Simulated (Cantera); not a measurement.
Cantera run, input and output.

```python
import numpy as np
import cantera as ct

gas = ct.Solution("gri30.yaml")
gas.TPX = 625, 78000, {'CH4': 1, 'H2': 0.25, 'O2': 1.52, 'N2': 5.71}
flame = ct.FreeFlame(gas, width=0.048)
flame.set_refine_criteria(ratio=3, slope=0.08, curve=0.16)
flame.transport_model = "mixture-averaged"
flame.solve(loglevel=0, auto=True)
z, T = flame.grid, flame.T
thick = (T[-1] - T[0]) / np.gradient(T, z).max()
show = ['CH4', 'H2', 'O2', 'CH2O', 'CO2', 'H2O2']
print(f"laminar burning velocity  {flame.velocity[0] * 100:.3f} cm/s")
print(f"burnt temperature         {T[-1]:.1f} K")
print(f"thermal thickness         {thick * 1e3:.4f} mm")
print(f"grid points               {len(z)}")
z0 = z[flame.heat_release_rate.argmax()]
print(f"{'z/mm':>9s}{'T/K':>9s}{'u/(m/s)':>9s}" + "".join(f"{s:>11s}" for s in show))
rows = []
for k in (-3, -2, -1.5, -1, -0.5, -0.25, 0, 0.25, 0.5, 1, 2, 4, 8):
    zz = z0 + k * thick
    rows.append([k * thick, np.interp(zz, z, T), np.interp(zz, z, flame.velocity),
                 *(np.interp(zz, z, flame.X[gas.species_index(s)]) for s in show)])
    print(f"{rows[-1][0] * 1e3:9.3f}{rows[-1][1]:9.1f}{rows[-1][2]:9.3f}" + "".join(f"{x:11.3e}" for x in rows[-1][3:]))
```

Output:

```
laminar burning velocity  111.915 cm/s
burnt temperature         2224.8 K
thermal thickness         0.4850 mm
grid points               141
     z/mm      T/K  u/(m/s)        CH4         H2         O2       CH2O        CO2       H2O2
   -1.455    625.4    1.122  1.177e-01  3.116e-02  1.789e-01  1.748e-07  2.012e-07  1.234e-08
   -0.970    629.3    1.132  1.170e-01  3.429e-02  1.782e-01  2.921e-06  3.639e-06  1.544e-07
   -0.728    642.9    1.161  1.156e-01  3.803e-02  1.768e-01  1.701e-05  2.330e-05  7.020e-07
   -0.485    731.9    1.334  1.086e-01  4.542e-02  1.700e-01  1.601e-04  2.931e-04  3.719e-06
   -0.243   1150.9    2.140  7.591e-02  5.731e-02  1.330e-01  8.938e-04  3.262e-03  8.777e-06
   -0.121   1533.7    2.893  4.280e-02  6.347e-02  9.031e-02  1.107e-03  8.241e-03  4.647e-06
    0.000   1878.2    3.588  1.311e-02  6.592e-02  4.357e-02  6.258e-04  1.593e-02  1.538e-06
    0.121   2054.6    3.942  2.136e-03  6.345e-02  1.566e-02  1.921e-04  2.380e-02  3.459e-07
    0.243   2111.3    4.048  2.792e-04  6.121e-02  5.223e-03  3.984e-05  3.001e-02  8.869e-08
    0.485   2135.5    4.083  6.619e-06  6.101e-02  1.015e-03  1.376e-06  3.658e-02  4.321e-08
    0.970   2150.0    4.102  2.799e-08  6.209e-02  4.876e-04  8.593e-09  3.963e-02  3.427e-08
    1.940   2167.3    4.130  4.890e-11  6.251e-02  3.481e-04  1.233e-09  3.995e-02  2.694e-08
    3.880   2187.9    4.163  1.774e-13  6.278e-02  2.102e-04  1.271e-09  3.977e-02  1.850e-08
```

Computed with Cantera and GRI-Mech 3.0 (53 species, 325 reactions). Burning velocities carry a grid error of a few per cent, more on coarse grids.
